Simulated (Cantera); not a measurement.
A freely propagating, adiabatic, planar premixed flame of C2H4 : O2 : N2 = 1 : 3.95 : 19.7 (molar parts), equivalence ratio 0.76, unburnt at 675 K and 3.50 bar; mixture-averaged transport, grid criteria slope 0.08 and curve 0.16, no radiation.

Cantera simulation using GRI-Mech 3.0 (53 species, 325 reactions); the numbers are that mechanism's predictions, not measurements. GRI-Mech 3.0 was tuned for natural gas; its chemistry of ethylene as a main component is partial and can be far from experiment. Burning velocities carry a grid error of a few per cent, more on coarse grids.

x: mole fraction of selected species; z is measured from the peak of heat release.

```
z (mm)   T (K)  u (m/s)    x C2H4    x O2   x CH2CO  x C2H6    x NO2      x H2
-------  -----  -------  --------  ------  --------  ------  -------  --------
-0.348     675     1.24    0.0406   0.160   3.58e-8   <1e-8    <1e-8  0.000295
-0.232     676     1.25    0.0405   0.160   3.57e-7       …    <1e-8  0.000752
-0.174     679     1.25    0.0404   0.160   1.71e-6       …    <1e-8   0.00126
-0.116     702     1.30    0.0399   0.158   1.97e-5       …  1.61e-8   0.00233
-0.0580    895     1.67    0.0335   0.142  0.000407       …  9.92e-8   0.00440
-0.0290   1198     2.25    0.0202   0.115   0.00153       …  5.99e-8   0.00574
0         1527     2.89   0.00523  0.0835   0.00175       …  1.39e-8   0.00611
0.0290    1701     3.23  0.000385  0.0642  0.000458       …    <1e-8   0.00456
0.0580    1775     3.35   1.20e-5  0.0556   4.83e-5   <1e-8    <1e-8   0.00329
0.116     1865     3.50     <1e-8  0.0484   3.31e-7   <1e-8  1.15e-8   0.00266
0.232     1963     3.65     <1e-8  0.0433     <1e-8   <1e-8  1.79e-8   0.00211
0.464     2039     3.78     <1e-8  0.0404     <1e-8   <1e-8  2.88e-8   0.00124
0.927     2085     3.85     <1e-8  0.0389     <1e-8   <1e-8  4.08e-8  0.000602
```

Question: Complete the blanks.

Answer: 
- -0.232, x C2H6: 4.87e-8
- -0.174, x C2H6: 2.22e-7
- -0.116, x C2H6: 2.32e-6
- -0.0580, x C2H6: 4.09e-5
- -0.0290, x C2H6: 9.19e-5
- 0, x C2H6: 2.53e-5
- 0.0290, x C2H6: 5.70e-7
